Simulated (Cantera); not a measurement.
Input: 1 mol SiC, 0.011 mol O2, a varied amount of H2, at 3.40 Pa.

Cantera equilibrium calculation (NASA polynomials, part measured and part estimated; ideal gas, pure solids and liquids). Candidate condensed phases: C, C6H6, C7H8, C8H18, H2O, Si, SiC, SiO2; 123 gas species. Mutual solubility and eutectic melting of coexisting phases are not modelled. Equilibrium is a limit: real reactors are often held back by kinetics, nucleation or transport.

Stable condensed phases, one row left out:

```
T in K \ n(H2) in mol
          22  42  62  82 100 120 140 160 180 200 220
   1473    A   A   A   A   A   A   A   A   A   A   A
   1423    A   A   A   A   A   A   A   A   A   A   A
   1373    A   A   A   A   A   A   A   A   A   A   A
   1323    A   A   A   A   A   A   A   A   A   A   A
   1273    A   A   A   A   A   A   A   A   A   A   A
   1223    A   A   A   A   A   A   A   A   A   A   A
   1173    A   A   A   A   A   A   A   A   A   A   A
   1123    B   A   A   A   A   A   A   A   A   A   A
   1073    B   B   B   B   B   B   B   B   A   A   A
    973    B   B   B   B   B   B   B   B   B   B   B
```

A: SiC; B: SiC + SiO2.

**Question.** Give the row for 1023 K.

**Answer.** 22: SiC + SiO2; 42: SiC + SiO2; 62: SiC + SiO2; 82: SiC + SiO2; 100: SiC + SiO2; 120: SiC + SiO2; 140: SiC + SiO2; 160: SiC + SiO2; 180: SiC + SiO2; 200: SiC + SiO2; 220: SiC + SiO2.
